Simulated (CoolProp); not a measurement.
R1123 at 269.96 K and 1.93 MPa is throttled through a valve to 1.1 MPa with no heat exchange. Each further row changes one setting.

Model: reference Helmholtz-energy equation of state, Akasaka 2020, in CoolProp.

| case | temperature change (K) | final phase | final density (kg/m³) |
|---|---|---|---|
| as stated | -0.0 | liquid | 1140 |
| outlet pressure 0.33 MPa | [?] | [?] | [?] |
| outlet pressure 1.43 MPa | -0.0 | liquid | 1140 |

Question: What belongs in the gaps?

Answer: 
- outlet pressure 0.33 MPa, temperature change (K): -31.9
- outlet pressure 0.33 MPa, final phase: two-phase, vapour fraction 0.217
- outlet pressure 0.33 MPa, final density (kg/m³): 65.9
